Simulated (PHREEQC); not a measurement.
Part of a PHREEQC output (ion-association model, phreeqc.dat) (species under 1e-09 mol/kgw left out):

```
Initial solution 1.

-----------------------------Solution composition------------------------------

	Elements           Molality       Moles

	C(4)              2.500e-01   2.500e-01
	K                 4.200e-02   4.200e-02
	Na                2.500e-01   2.500e-01
	P                 2.100e-02   2.100e-02

----------------------------Description of solution----------------------------

                                       pH  =   7.933      Charge balance
                                       pe  =   4.000
    Specific Conductance (µS/cm,  25°C)  = 20001
                        Density (g/cm³)  =   1.01496
                               Volume (L)  =   1.00949
                        Activity of water  =   0.991
                 Ionic strength (mol/kgw)  =   2.921e-01
                       Mass of water (kg)  =   1.000e+00
                 Total alkalinity (eq/kg)  =   2.710e-01
                       Total CO2 (mol/kg)  =   2.500e-01
                       Temperature (°C)  =  25.00
                  Electrical balance (eq)  =   1.188e-09
 Percent error, 100*(Cat-|An|)/(Cat+|An|)  =   0.00
                               Iterations  =   9
                                  Total H  = 1.112753e+02
                                  Total O  = 5.633617e+01

----------------------------Distribution of species----------------------------

                                               Log       Log       Log    mole V
   Species          Molality    Activity  Molality  Activity     Gamma  cm³/mol

   OH-             1.272e-06   8.600e-07    -5.895    -6.066    -0.170     -3.31
   H+              1.489e-08   1.166e-08    -7.827    -7.933    -0.106      0.00
   H2O             5.551e+01   9.908e-01     1.744    -0.004     0.000     18.07
C(4)          2.500e-01
   HCO3-           2.262e-01   1.636e-01    -0.645    -0.786    -0.141     25.83
   NaHCO3          1.451e-02   1.552e-02    -1.838    -1.809     0.029      1.80
   CO2             4.048e-03   4.329e-03    -2.393    -2.364     0.029     34.43
   NaCO3-          2.815e-03   2.066e-03    -2.551    -2.685    -0.134      0.82
   CO3-2           2.405e-03   6.580e-04    -2.619    -3.182    -0.563     -3.21
   (CO2)2          3.217e-07   3.440e-07    -6.493    -6.463     0.029     68.87
K             4.200e-02
   K+              4.165e-02   2.845e-02    -1.380    -1.546    -0.166      9.42
   KHPO4-          3.478e-04   2.516e-04    -3.459    -3.599    -0.141     38.92
Na            2.500e-01
   Na+             2.306e-01   1.686e-01    -0.637    -0.773    -0.136     -0.82
   NaHCO3          1.451e-02   1.552e-02    -1.838    -1.809     0.029      1.80
   NaCO3-          2.815e-03   2.066e-03    -2.551    -2.685    -0.134      0.82
   NaHPO4-         2.062e-03   1.491e-03    -2.686    -2.826    -0.141     54.39
P             2.100e-02
   HPO4-2          1.741e-02   4.536e-03    -1.759    -2.343    -0.584      8.63
   NaHPO4-         2.062e-03   1.491e-03    -2.686    -2.826    -0.141     54.39
   H2PO4-          1.178e-03   8.518e-04    -2.929    -3.070    -0.141     34.02
   KHPO4-          3.478e-04   2.516e-04    -3.459    -3.599    -0.141     38.92
   PO4-3           4.949e-06   1.753e-07    -5.305    -6.756    -1.451    -19.21
   H3PO4           1.367e-09   1.462e-09    -8.864    -8.835     0.029     47.41

------------------------------Saturation indices-------------------------------

  Phase               SI** log IAP   log K(298 K,   1 atm)

  CO2(g)           -0.90     -2.36   -1.47  CO2
  H2(g)           -23.92    -27.02   -3.10  H2
  H2O(g)           -1.51     -0.00    1.50  H2O
  O2(g)           -35.46    -38.35   -2.89  O2

**For a gas, SI = log10(fugacity). Fugacity = pressure * phi / 1 atm.
  For ideal gases, phi = 1.
```

Task: What share of the C does its main species hold, and what mean charge does dissolved C carry?

Result: HCO3- holds 90 % of the C; over all its species the charge per C is -0.94.

No solid was allowed to form. Complexes and solids missing from the database can't appear. Rows of some solids may be left out of the saturation table. The pe isn't typed and stays at its default of 4, so the indices of metals, sulfur and redox gases mean little.
